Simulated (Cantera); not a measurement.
What does this Cantera script print?

```python
import numpy as np
import cantera as ct

gas_names = """
    C CCL CCL2 CCL3 CCL4 CH CHCL CHCL3 CH2 CH2CL2 CH3 CH3CL CH4 C2 C2CL2 C2CL4 C2CL6 C2H C2HCL
    C2H2,acetylene C2H2,vinylidene C2H3,vinyl C2H4 C2H5 C2H6 C3 C3H3,propargyl C3H4,allene C3H4,propyne
    C3H4,cyclo- C3H5,allyl C3H6,propylene C3H6,cyclo- C3H7,n-propyl C3H7,i-propyl C3H8 C4 C4H2
    C4H4,1,3-cyclo- C4H6,butadiene C4H6,2-butyne C4H6,cyclo- C4H8,1-butene C4H8,cis2-buten
    C4H8,tr2-butene C4H8,isobutene C4H8,cyclo- C4H9,n-butyl C4H9,i-butyl C4H9,s-butyl C4H9,t-butyl
    C4H10,isobutane C4H10,n-butane C5 C5H6,1,3cyclo- C5H8,cyclo- C5H10,1-pentene C5H10,cyclo-
    C5H11,pentyl C5H11,t-pentyl C5H12,n-pentane C5H12,i-pentane CH3C(CH3)2CH3 C6H2 C6H5,phenyl C6H6
    C6H10,cyclo- C6H12,1-hexene C6H12,cyclo- C6H13,n-hexyl C7H7,benzyl C7H8 C7H14,1-heptene
    C7H15,n-heptyl C7H16,n-heptane C8H8,styrene C8H10,ethylbenz C8H16,1-octene C8H17,n-octyl
    C8H18,isooctane C8H18,n-octane C9H19,n-nonyl C10H8,naphthale C10H21,n-decyl C12H9,o-bipheny
    C12H10,bipheny CL CL2 H HCL H2 Si SiC SiC2 SiC4H12 SiCL SiCL2 SiCL3 SiCL4 SiH SiHCL3 SiH2 SiH2CL2
    SiH3 SiH3CL SiH4 Si2 Si2C Si3
""".split()
cond_names = """
    C(gr) C6H6(L) C7H8(L) C8H18(L),n-octa Si(cr) Si(L) SiC(b)
""".split()


def load(file, names, dense=False):
    # The tables refer to 1 bar. Condensed volumes are neglected.
    table = {s.name: s for s in ct.Species.list_from_file(file)}
    out = []
    for n in names:
        d = dict(table[n].input_data)
        d["thermo"] = dict(d["thermo"], **{"reference-pressure": 1e5})
        if dense:
            d["equation-of-state"] = {"model": "constant-volume", "density": "1e6 g/cm^3"}
        out.append(ct.Species.from_dict(d))
    return out


gas = ct.Solution(thermo="ideal-gas", species=load("nasa_gas.yaml", gas_names))
cond = {s.name: ct.Solution(thermo="fixed-stoichiometry", species=[s], name=s.name)
        for s in load("nasa_condensed.yaml", cond_names, dense=True)}
atoms = {
    'SiH2Cl2': {'Si': 1, 'H': 2, 'CL': 2},
    'H2': {'H': 2},
    'C2H2': {'C': 2, 'H': 2},
}
top_T = {'C(gr)': 4500, 'SiC(b)': 3050}  # K; cautious upper limits of use, not melting points


def equilibrate(T, P, feed):
    n = {}
    for name, mol in feed.items():
        for a, k in atoms[name].items():
            n[a] = n.get(a, 0.0) + k * mol
    gas.TPX = T, P, n
    mass = sum(n.values()) * gas.mean_molecular_weight
    gas.equilibrate("TP")
    valid = [c for c in cond.values() if c.min_temp <= T <= top_T.get(c.name, c.max_temp)]
    mix = ct.Mixture([(gas, mass / gas.mean_molecular_weight)] + [(c, 0.0) for c in valid])
    mix.T, mix.P = T, P
    mix.equilibrate("TP", solver="vcs", rtol=1e-11, max_steps=5000)
    return mix


results = []
feed = {'SiH2Cl2': 1, 'H2': 23, 'C2H2': 1.1}  # mol
T = 2223.15  # K
P = 2500  # Pa
mix = equilibrate(T, P, feed)
results.append((T, P, feed, dict(zip(mix.species_names, mix.species_moles))))
print(gas.report(threshold=0.001))
for i in range(1, mix.n_phases):
    print(f"{mix.phase(i).name:16s} {mix.phase_moles(i):12.5e} mol")
```

Result:

```
       temperature   2223.2 K
          pressure   2500 Pa
           density   0.00064081 kg/m^3
  mean mol. weight   4.738 kg/kmol
   phase of matter   gas

                          1 kg             1 kmol
                     ---------------   ---------------
          enthalpy        1.3516e+07        6.4037e+07  J
   internal energy        9.6143e+06        4.5552e+07  J
           entropy             48594        2.3024e+05  J/K
    Gibbs function       -9.4516e+07       -4.4781e+08  J
 heat capacity c_p            7295.8             34567  J/K
 heat capacity c_v            5540.9             26253  J/K

                      mass frac. Y      mole frac. X     chem. pot. / RT
                     ---------------   ---------------   ---------------
    C2H2,acetylene          0.014094         0.0025646           -29.628
                CL          0.016402         0.0021922           -26.191
                 H         0.0081063          0.038103           -11.818
               HCL           0.53857          0.069991           -38.009
                H2           0.37572             0.883           -23.636
                Si          0.012562         0.0021193           -8.6394
             SiCL2          0.025152         0.0012039           -61.021
     [ +102 minor]         0.0093964        0.00083037

C(gr)             1.16074e+00 mol
Si(L)             0.00000e+00 mol
SiC(b)            8.85861e-01 mol
```

Cantera equilibrium calculation (NASA polynomials, part measured and part estimated; ideal gas, pure solids and liquids). The tables' values for SiCl are old estimates; treat these amounts as uncertain. Gases not in the tables: Si2H6 and higher silanes.
